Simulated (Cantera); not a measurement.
Mixture: C₂H₄ : O₂ : N₂ = 1 : 3.57 : 13.9 (molar parts), at 8.10 bar, adiabatic and at constant pressure. Ignition delay is the time to a rise of 400 K.

Detailed kinetics in Cantera: GRI-Mech 3.0 (53 species, 325 reactions). GRI-Mech 3.0 was tuned for natural gas; its chemistry of ethylene as a main component is partial and can be far from experiment. Where the delays flatten at high temperature, the 400 K rule measures the pace of heat release, not the induction time.

**Question.** What does this change do: constant volume in place of constant pressure?

**Answer.** 
```json
[
 {"quantity": "delay at 1223 K", "before": "0.508 ms", "after": "0.505 ms"},
 {"quantity": "delay at 1323 K", "before": "57.1 µs", "after": "55.8 µs"},
 {"quantity": "delay at 1423 K", "before": "12.7 µs", "after": "12.1 µs"},
 {"quantity": "delay at 1523 K", "before": "5.82 µs", "after": "5.45 µs"},
 {"quantity": "delay at 1623 K", "before": "3.50 µs", "after": "3.25 µs"},
 {"quantity": "apparent activation energy between 1573 and 1673 K", "before": "95 kJ/mol", "after": "97 kJ/mol"}
]
```
